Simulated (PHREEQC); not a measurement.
Part of a PHREEQC output (ion-association model, phreeqc.dat) (species under 1e-09 mol/kgw left out):

```
Initial solution 1.

-----------------------------Solution composition------------------------------

	Elements           Molality       Moles

	B                 4.500e-04   4.500e-04
	C(4)              3.000e-02   3.000e-02
	F                 4.700e-02   4.700e-02
	N(-3)             1.400e-03   1.400e-03
	S(6)              3.600e-02   3.600e-02
	Si                7.000e-04   7.000e-04

----------------------------Description of solution----------------------------

                                       pH  =   1.384      Charge balance
                                       pe  =   4.000
    Specific Conductance (µS/cm,  25°C)  = 17220
                        Density (g/cm³)  =   1.00011
                               Volume (L)  =   1.00572
                        Activity of water  =   0.997
                 Ionic strength (mol/kgw)  =   6.231e-02
                       Mass of water (kg)  =   1.000e+00
                 Total alkalinity (eq/kg)  =  -1.176e-01
                       Total CO2 (mol/kg)  =   3.000e-02
                       Temperature (°C)  =  25.00
                  Electrical balance (eq)  =  -2.359e-15
 Percent error, 100*(Cat-|An|)/(Cat+|An|)  =  -0.00
                               Iterations  =  13
                                  Total H  = 1.111315e+02
                                  Total O  = 5.571022e+01

----------------------------Distribution of species----------------------------

                                               Log       Log       Log    mole V
   Species          Molality    Activity  Molality  Activity     Gamma  cm³/mol

   H+              4.888e-02   4.130e-02    -1.311    -1.384    -0.073      0.00
   H2O             5.551e+01   9.973e-01     1.744    -0.001     0.000     18.07
B             4.500e-04
   BF4-            4.457e-04   3.603e-04    -3.351    -3.443    -0.092     (0)
   BF3OH-          4.039e-06   3.266e-06    -5.394    -5.486    -0.092     (0)
   H3BO3           1.434e-07   1.455e-07    -6.843    -6.837     0.006     39.23
   BF2(OH)2-       1.360e-07   1.100e-07    -6.866    -6.959    -0.092     (0)
C(4)          3.000e-02
   CO2             2.997e-02   3.040e-02    -1.523    -1.517     0.006     34.43
   (CO2)2          1.672e-05   1.696e-05    -4.777    -4.771     0.006     68.87
   HCO3-           4.001e-07   3.265e-07    -6.398    -6.486    -0.088     25.03
F             4.700e-02
   HF              3.993e-02   4.051e-02    -1.399    -1.392     0.006     12.50
   F-              8.214e-04   6.541e-04    -3.085    -3.184    -0.099     -1.11
   SiF6-2          7.000e-04   3.047e-04    -3.155    -3.516    -0.361     43.39
   BF4-            4.457e-04   3.603e-04    -3.351    -3.443    -0.092     (0)
   HF2-            1.258e-04   1.017e-04    -3.900    -3.993    -0.092     22.27
   BF3OH-          4.039e-06   3.266e-06    -5.394    -5.486    -0.092     (0)
   BF2(OH)2-       1.360e-07   1.100e-07    -6.866    -6.959    -0.092     (0)
N(-3)         1.400e-03
   NH4+            1.319e-03   1.034e-03    -2.880    -2.986    -0.106     18.13
   NH4SO4-         8.133e-05   6.575e-05    -4.090    -4.182    -0.092     37.97
S(6)          3.600e-02
   HSO4-           2.451e-02   1.982e-02    -1.611    -1.703    -0.092     40.48
   SO4-2           1.140e-02   4.936e-03    -1.943    -2.307    -0.364     15.34
   NH4SO4-         8.133e-05   6.575e-05    -4.090    -4.182    -0.092     37.97
Si            7.000e-04
   SiF6-2          7.000e-04   3.047e-04    -3.155    -3.516    -0.361     43.39

------------------------------Saturation indices-------------------------------

  Phase               SI** log IAP   log K(298 K,   1 atm)

  Chalcedony       -5.50     -9.06   -3.55  SiO2
  CO2(g)           -0.05     -1.52   -1.47  CO2
  H2(g)           -10.82    -13.92   -3.10  H2
  H2O(g)           -1.50     -0.00    1.50  H2O
  NH3(g)          -12.64    -10.85    1.80  NH3
  O2(g)           -61.65    -64.55   -2.89  O2
  Quartz           -5.08     -9.06   -3.98  SiO2
  SiO2(a)          -6.34     -9.06   -2.71  SiO2

**For a gas, SI = log10(fugacity). Fugacity = pressure * phi / 1 atm.
  For ideal gases, phi = 1.
```

### Question
What share of the S does its main species hold, and what mean charge does dissolved S carry?

### Answer
HSO4- holds 68 % of the S; over all its species the charge per S is -1.32.

Precipitation was switched off in this run. Complexes and solids missing from the database can't appear. SiF6-2 is the database's only silicon fluoride. Real BF4- forms and hydrolyses slowly; the run takes it at equilibrium. Rows of some solids may be left out of the saturation table. The pe isn't typed and stays at its default of 4, so the indices of metals, sulfur and redox gases mean little. The printed conductance leaves out ions that have no diffusion coefficient in the database.
